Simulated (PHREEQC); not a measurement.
Part of a PHREEQC output (Pitzer model, pitzer.dat) (species under 1e-09 mol/kgw left out):

```
Initial solution 1.

-----------------------------Solution composition------------------------------

	Elements           Molality       Moles

	C(4)              3.800e-01   3.800e-01
	K                 1.940e-01   1.940e-01
	Na                7.600e-01   7.600e-01
	S(6)              9.700e-02   9.700e-02

----------------------------Description of solution----------------------------

                                       pH  =  11.638      Charge balance
                                       pe  =   4.000
    Specific Conductance (µS/cm,  20°C)  = 48850
                        Density (g/cm³)  =   1.05111
                               Volume (L)  =   1.00585
                        Activity of water  =   0.981
                 Ionic strength (mol/kgw)  =   1.427e+00
                       Mass of water (kg)  =   1.000e+00
                 Total alkalinity (eq/kg)  =   7.600e-01
                       Total CO2 (mol/kg)  =   3.800e-01
                       Temperature (°C)  =  20.00
                  Electrical balance (eq)  =  -2.577e-09
 Percent error, 100*(Cat-|An|)/(Cat+|An|)  =  -0.00
                               Iterations  =  16
                         Gamma iterations  =   4
                      Osmotic coefficient  =   0.72434
                         Density of water  =   0.99820
                                  Total H  = 1.110212e+02
                                  Total O  = 5.703862e+01

----------------------------Distribution of species----------------------------

                                                    MacInnes  MacInnes
                                MacInnes       Log       Log       Log    mole V
   Species          Molality    Activity  Molality  Activity     Gamma  cm³/mol

   OH-             4.404e-03   2.922e-03    -2.356    -2.534    -0.178     -1.73
   H2O             5.551e+01   9.814e-01     1.744    -0.008     0.000     18.05
C(4)          3.800e-01
   CO3-2           3.756e-01   3.999e-02    -0.425    -1.398    -0.973      0.91
   HCO3-           4.404e-03   2.236e-03    -2.356    -2.651    -0.294     27.92
   CO2             1.047e-08   1.232e-08    -7.980    -7.909     0.071     34.19
K             1.940e-01
   K+              1.940e-01   1.063e-01    -0.712    -0.974    -0.261      9.91
Na            7.600e-01
   Na+             7.600e-01   3.895e-01    -0.119    -0.409    -0.290     -0.31
S(6)          9.700e-02
   SO4-2           9.700e-02   7.716e-03    -1.013    -2.113    -1.099     19.66

------------------------------Saturation indices-------------------------------

  Phase               SI** log IAP   log K(293 K,   1 atm)

  Arcanite         -2.11     -4.06   -1.95  K2SO4
  Burkeite         -7.31     -8.08   -0.77  Na6CO3(SO4)2
  CO2(g)           -6.50     -7.91   -1.41  CO2
  Glaserite        -3.68     -7.56   -3.88  NaK3(SO4)2
  H2O(g)           -1.64     -0.01    1.63  H2O
  Kalicinite       -4.07    -14.01   -9.94  KHCO3
  Mirabilite       -1.55     -3.01   -1.46  Na2SO4:10H2O
  Misenite        -81.60    -92.41  -10.81  K8H6(SO4)7
  Nahcolite        -2.70    -13.45  -10.74  NaHCO3
  Natron           -1.47     -2.30   -0.82  Na2CO3:10H2O
  Thenardite       -2.66     -2.93   -0.28  Na2SO4
  Trona            -4.30    -15.68  -11.38  Na3H(CO3)2:2H2O

**For a gas, SI = log10(fugacity). Fugacity = pressure * phi / 1 atm.
  For ideal gases, phi = 1.
```

Task: What share of the C does its main species hold, and what mean charge does dissolved C carry?

Result: CO3-2 holds 99 % of the C; over all its species the charge per C is -1.99.

Precipitation was switched off in this run. In brines, pH and single-ion activities rest on the MacInnes convention. Rows of some solids may be left out of the saturation table. The pe isn't typed and stays at its default of 4, so the indices of metals, sulfur and redox gases mean little.
